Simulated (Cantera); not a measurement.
Cantera run, input and output.

```python
import numpy as np
import cantera as ct

gas = ct.Solution("gri30.yaml")
gas.TP = 300, 101325
flame = ct.CounterflowDiffusionFlame(gas, width=0.02)
flame.fuel_inlet.X, flame.fuel_inlet.T = {'C2H6': 1, 'N2': 1.2}, 550
flame.oxidizer_inlet.X, flame.oxidizer_inlet.T = {'O2': 0.21, 'N2': 0.79}, 650
flame.set_refine_criteria(ratio=3, slope=0.12, curve=0.24, prune=0.03)
show = ['OH', 'H', 'NO', 'CO', 'C2H2']

rows = []
print(f"{'mdot':>8s}{'a_max':>10s}{'a_mean':>10s}{'Tmax/K':>9s}" + "".join(f"{s:>11s}" for s in show) + "   (peak mole fractions)")
for i, mdot in enumerate([0.25, 0.34, 0.45, 0.6, 0.8, 1.1, 1.4, 1.9, 2.5]):  # kg/m2/s on the oxidiser side
    flame.oxidizer_inlet.mdot, flame.fuel_inlet.mdot = mdot, 0.88 * mdot
    flame.solve(loglevel=0, auto=(i == 0))
    if flame.T.max() < max(550, 650) + 100:
        print(f"{mdot:8.3g}  no burning solution found from the previous one")
        break
    dT = np.abs(np.gradient(flame.T, flame.grid))
    rows.append([flame.strain_rate("max"), flame.strain_rate("mean"), flame.T.max(),
                 *(flame.X[gas.species_index(s)].max() for s in show), max(dT[0], dT[-1]) / dT.max()])
    print(f"{mdot:8.3g}{rows[-1][0]:10.1f}{rows[-1][1]:10.1f}{rows[-1][2]:9.1f}" + "".join(f"{x:11.3e}" for x in rows[-1][3:-1]))
```

Output:

```
    mdot     a_max    a_mean   Tmax/K         OH          H         NO         CO       C2H2   (peak mole fractions)
    0.25     192.7      40.3   2097.4  7.732e-03  4.301e-03  2.949e-04  6.037e-02  3.439e-02
    0.34     255.5      54.8   2078.8  7.756e-03  4.583e-03  2.789e-04  6.009e-02  3.298e-02
    0.45     330.7      72.5   2062.0  7.741e-03  4.832e-03  2.632e-04  5.980e-02  3.165e-02
     0.6     431.0      96.6   2045.2  7.706e-03  5.083e-03  2.459e-04  5.960e-02  3.028e-02
     0.8     561.7     128.8   2028.7  7.642e-03  5.320e-03  2.270e-04  5.944e-02  2.886e-02
     1.1     753.2     177.1   2010.0  7.532e-03  5.563e-03  2.036e-04  5.939e-02  2.719e-02
     1.4     940.7     225.4   1994.4  7.398e-03  5.711e-03  1.836e-04  5.940e-02  2.574e-02
     1.9    1246.2     306.0   1973.0  7.172e-03  5.850e-03  1.564e-04  5.966e-02  2.378e-02
     2.5    1603.3     402.6   1950.5  6.883e-03  5.902e-03  1.300e-04  6.015e-02  2.169e-02
```

Model: GRI-Mech 3.0 (53 species, 325 reactions), integrated in Cantera. GRI-Mech 3.0 has no aromatics or soot, which form on the fuel side of real flames. The maximum strain rate includes the flame's own expansion and is several times the mean.
